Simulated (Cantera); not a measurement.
An adiabatic, constant-volume homogeneous reactor starts with C2H4 : O2 : N2 = 1 : 5.56 : 22.2 (molar parts), at 1775 K and 1200 Torr. Integrator tolerance rtol = 1e-08.

Detailed kinetics in Cantera: GRI-Mech 3.0 (53 species, 325 reactions). GRI-Mech 3.0 was tuned for natural gas; its chemistry of ethylene as a main component is partial and can be far from experiment.

Problem. What does this change do: initial temperature 1775 to 950 K?

Solution. 
```csv
quantity,before,after
time of steepest temperature rise,10.3 µs,0.787 s
temperature at 6.00 s,2817 K,2407 K
equilibrium temperature,2817 K,2407 K
x(C2H4) at 6.00 s,<1e-12 (gas-phase equilibrium <1e-12),<1e-12 (gas-phase equilibrium <1e-12)
x(O2) at 6.00 s,0.0780 (gas-phase equilibrium 0.0780),0.0824 (gas-phase equilibrium 0.0824)
x(H2O2) at 6.00 s,3.24e-7 (gas-phase equilibrium 3.24e-7),2.20e-7 (gas-phase equilibrium 2.20e-7)
x(HCO) at 6.00 s,1.29e-8 (gas-phase equilibrium 1.29e-8),2.91e-10 (gas-phase equilibrium 2.91e-10)
x(HCN) at 6.00 s,2.35e-10 (gas-phase equilibrium 2.35e-10),2.57e-12 (gas-phase equilibrium 2.57e-12)
x(NO) at 6.00 s,0.0224 (gas-phase equilibrium 0.0224),0.0120 (gas-phase equilibrium 0.0120)
```
Below about 1000 K GRI-Mech 3.0 lacks low-temperature oxidation paths.

Problem. What does this change do: initial temperature 1775 to 1000 K?

Solution. 
```csv
quantity,before,after
time of steepest temperature rise,10.3 µs,0.180 s
temperature at 6.00 s,2817 K,2438 K
equilibrium temperature,2817 K,2438 K
x(C2H4) at 6.00 s,<1e-12 (gas-phase equilibrium <1e-12),<1e-12 (gas-phase equilibrium <1e-12)
x(O2) at 6.00 s,0.0780 (gas-phase equilibrium 0.0780),0.0820 (gas-phase equilibrium 0.0820)
x(H2O2) at 6.00 s,3.24e-7 (gas-phase equilibrium 3.24e-7),2.30e-7 (gas-phase equilibrium 2.30e-7)
x(HCO) at 6.00 s,1.29e-8 (gas-phase equilibrium 1.29e-8),4.11e-10 (gas-phase equilibrium 4.11e-10)
x(HCN) at 6.00 s,2.35e-10 (gas-phase equilibrium 2.35e-10),3.86e-12 (gas-phase equilibrium 3.86e-12)
x(NO) at 6.00 s,0.0224 (gas-phase equilibrium 0.0224),0.0127 (gas-phase equilibrium 0.0127)
```
